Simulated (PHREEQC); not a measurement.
2.2 g of hydrous ferric oxide (600 m²/g; 0.2 weak and 0.005 strong sites per Fe, Dzombak-Morel constants, diffuse double layer) in 1 kg of water with 0.01 mol/kgw of an inert sodium salt and 0.29 mmol/kgw CuCl2, 1.6 mmol/kgw Na2HAsO4 and 1.4 mmol/kgw ZnSO4, at 25 °C; the pH is set by adding NaOH or the inert anion's acid. Oxygen alone is held at its pressure in air (log pO2 = -0.68). The system is closed to CO2. Nothing may precipitate in this run.

Equilibrium calculation in PHREEQC: ion-association model, wateq4f.dat.

```csv
pH,Cu sorbed (%),As sorbed (%),S sorbed (%),Zn sorbed (%),surface charge σ (C/m²),surface potential ψ (mV)
3,0.3,100.0,90.2,0.0,0.060,103
3.38,1.7,100.0,[?],0.0,0.056,100
3.75,7.7,100.0,[?],0.1,0.050,95
4.12,23.0,100.0,78.9,0.3,0.044,89
4.5,[?],100.0,70.5,0.8,0.038,83
4.88,73.1,100.0,60.4,1.9,0.033,76
5.25,91.6,100.0,49.3,5.4,0.028,[?]
5.62,97.9,100.0,37.1,14.9,0.024,62
6,99.5,100.0,23.7,38.1,0.019,53
6.38,99.9,100.0,11.3,70.6,0.013,42
6.75,100.0,100.0,3.6,91.3,0.008,26
7.12,100.0,100.0,0.8,98.1,0.002,[?]
7.5,100.0,99.8,0.2,99.6,-0.004,-14
7.88,100.0,[?],0.0,99.9,-0.010,-35
8.25,100.0,97.2,0.0,100.0,-0.018,-55
8.62,100.0,91.1,0.0,100.0,-0.028,-72
9,100.0,80.3,0.0,100.0,-0.039,-87
```

Q: Some entries are withheld; supply them.

A: 
- 3.38, S sorbed (%): 88.4
- 3.75, S sorbed (%): 84.7
- 4.5, Cu sorbed (%): 45.3
- 5.25, surface potential ψ (mV): 69
- 7.12, surface potential ψ (mV): 7
- 7.88, As sorbed (%): 99.3

Species that the database lacks are ignored. The database has no arsenate complexes of Cu, Zn. The database's constant for dissolved Cu(OH)2 is higher than later reviews accept. The oxide is taken as insoluble; below pH 4 it would dissolve.
